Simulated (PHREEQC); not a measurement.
Part of a PHREEQC output (ion-association model, wateq4f.dat) (species under 1e-09 mol/kgw left out):

```
Initial solution 1.

-----------------------------Solution composition------------------------------

	Elements           Molality       Moles

	K                 3.900e-03   3.900e-03
	S(6)              1.200e-03   1.200e-03
	Si                1.900e-06   1.900e-06

----------------------------Description of solution----------------------------

                                       pH  =  11.242      Charge balance
                                       pe  =   4.000
                        Activity of water  =   1.000
                 Ionic strength (mol/kgw)  =   5.055e-03
                       Mass of water (kg)  =   1.000e+00
                 Total alkalinity (eq/kg)  =   1.500e-03
                       Temperature (°C)  =  22.00
                  Electrical balance (eq)  =  -1.735e-18
 Percent error, 100*(Cat-|An|)/(Cat+|An|)  =  -0.00
                               Iterations  =  10
                                  Total H  = 1.110139e+02
                                  Total O  = 5.551252e+01

----------------------------Distribution of species----------------------------

                                               Log       Log       Log    mole V
   Species          Molality    Activity  Molality  Activity     Gamma  cm³/mol

   OH-             1.498e-03   1.387e-03    -2.824    -2.858    -0.033     (0)
   H2O             5.551e+01   9.999e-01     1.744    -0.000     0.000     18.06
K             3.900e-03
   K+              3.877e-03   3.591e-03    -2.411    -2.445    -0.033     (0)
   KSO4-           2.252e-05   2.092e-05    -4.647    -4.679    -0.032     (0)
S(6)          1.200e-03
   SO4-2           1.177e-03   8.740e-04    -2.929    -3.058    -0.129     (0)
   KSO4-           2.252e-05   2.092e-05    -4.647    -4.679    -0.032     (0)
Si            1.900e-06
   H3SiO4-         1.806e-06   1.674e-06    -5.743    -5.776    -0.033     (0)
   H4SiO4          7.225e-08   7.234e-08    -7.141    -7.141     0.001     (0)
   H2SiO4-2        2.188e-08   1.629e-08    -7.660    -7.788    -0.128     (0)

------------------------------Saturation indices-------------------------------

  Phase               SI** log IAP   log K(295 K,   1 atm)

  Chalcedony       -3.55     -7.14   -3.59  SiO2
  Cristobalite     -3.51     -7.14   -3.63  SiO2
  H2(g)           -30.48    -33.62   -3.14  H2
  H2O(g)           -1.59     -0.00    1.59  H2O
  O2(g)           -23.25    -26.12   -2.87  O2
  Quartz           -3.12     -7.14   -4.03  SiO2
  Silicagel        -4.09     -7.14   -3.05  SiO2
  SiO2(a)          -4.40     -7.14   -2.74  SiO2

**For a gas, SI = log10(fugacity). Fugacity = pressure * phi / 1 atm.
  For ideal gases, phi = 1.
```

What share of the S does its main species hold, and what mean charge does dissolved S carry?

SO4-2 holds 98 % of the S; over all its species the charge per S is -1.98.

Precipitation was switched off in this run. Rows of some solids may be left out of the saturation table. The pe isn't typed and stays at its default of 4, so the indices of metals, sulfur and redox gases mean little.
